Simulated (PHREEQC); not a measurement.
PHREEQC input (ion-association model, wateq4f.dat):

```
SOLUTION_SPECIES
  PO4-3 + 3H+ = H3PO4  # constants of phreeqc.dat
    -log_k 21.721
    -delta_h -10.1 kJ
SOLUTION 1
  temp 25
  units mol/kgw
  pH 7 charge
  C(4) 0.068
  Na 0.068
  P 0.0015
  K 0.003
END
```

Output:

```
Initial solution 1.

-----------------------------Solution composition------------------------------

	Elements           Molality       Moles

	C(4)              6.800e-02   6.800e-02
	K                 3.000e-03   3.000e-03
	Na                6.800e-02   6.800e-02
	P                 1.500e-03   1.500e-03

----------------------------Description of solution----------------------------

                                       pH  =   8.081      Charge balance
                                       pe  =   4.000
                        Activity of water  =   0.998
                 Ionic strength (mol/kgw)  =   7.106e-02
                       Mass of water (kg)  =   1.000e+00
                 Total alkalinity (eq/kg)  =   6.950e-02
                       Total CO2 (mol/kg)  =   6.800e-02
                       Temperature (°C)  =  25.00
                  Electrical balance (eq)  =   3.146e-12
 Percent error, 100*(Cat-|An|)/(Cat+|An|)  =   0.00
                               Iterations  =   8
                                  Total H  = 1.110800e+02
                                  Total O  = 5.571526e+01

----------------------------Distribution of species----------------------------

                                               Log       Log       Log    mole V
   Species          Molality    Activity  Molality  Activity     Gamma  cm³/mol

   OH-             1.530e-06   1.204e-06    -5.815    -5.919    -0.104     (0)
   H+              9.884e-09   8.297e-09    -8.005    -8.081    -0.076      0.00
   H2O             5.551e+01   9.976e-01     1.744    -0.001     0.000     18.07
C(4)          6.800e-02
   HCO3-           6.446e-02   5.212e-02    -1.191    -1.283    -0.092     (0)
   NaHCO3          1.529e-03   1.554e-03    -2.816    -2.809     0.007     (0)
   CO2             9.587e-04   9.745e-04    -3.018    -3.011     0.007     (0)
   CO3-2           6.894e-04   2.946e-04    -3.162    -3.531    -0.369     (0)
   NaCO3-          3.598e-04   2.909e-04    -3.444    -3.536    -0.092     (0)
H(0)          9.588e-28
   H2              4.794e-28   4.873e-28   -27.319   -27.312     0.007     (0)
K             3.000e-03
   K+              2.997e-03   2.364e-03    -2.523    -2.626    -0.103     (0)
   KHPO4-          3.181e-06   2.572e-06    -5.497    -5.590    -0.092     (0)
Na            6.800e-02
   Na+             6.604e-02   5.302e-02    -1.180    -1.276    -0.095     (0)
   NaHCO3          1.529e-03   1.554e-03    -2.816    -2.809     0.007     (0)
   NaCO3-          3.598e-04   2.909e-04    -3.444    -3.536    -0.092     (0)
   NaHPO4-         7.135e-05   5.768e-05    -4.147    -4.239    -0.092     (0)
O(0)          3.438e-38
   O2              1.719e-38   1.747e-38   -37.765   -37.758     0.007     (0)
P             1.500e-03
   HPO4-2          1.333e-03   5.580e-04    -2.875    -3.253    -0.378     (0)
   H2PO4-          9.222e-05   7.456e-05    -4.035    -4.127    -0.092     (0)
   NaHPO4-         7.135e-05   5.768e-05    -4.147    -4.239    -0.092     (0)
   KHPO4-          3.181e-06   2.572e-06    -5.497    -5.590    -0.092     (0)
   PO4-3           2.151e-07   3.032e-08    -6.667    -7.518    -0.851     (0)
   H3PO4           8.960e-11   9.108e-11   -10.048   -10.041     0.007     (0)

------------------------------Saturation indices-------------------------------

  Phase               SI** log IAP   log K(298 K,   1 atm)

  CO2(g)           -1.54     -3.01   -1.47  CO2
  H2(g)           -24.16    -27.31   -3.15  H2
  H2O(g)           -1.51     -0.00    1.51  H2O
  Nahcolite        -2.01     -2.56   -0.55  NaHCO3
  Natron           -4.78     -6.09   -1.31  Na2CO3:10H2O
  O2(g)           -34.87    -37.76   -2.89  O2
  Thermonatrite    -6.21     -6.08    0.12  Na2CO3:H2O
  Trona            -7.85     -8.64   -0.80  NaHCO3:Na2CO3:2H2O

**For a gas, SI = log10(fugacity). Fugacity = pressure * phi / 1 atm.
  For ideal gases, phi = 1.
```

Precipitation was switched off in this run. H3PO4, which wateq4f.dat lacks, is added to it with the constant of phreeqc.dat. Rows of some solids may be left out of the saturation table. The pe isn't typed and stays at its default of 4, so the indices of metals, sulfur and redox gases mean little.
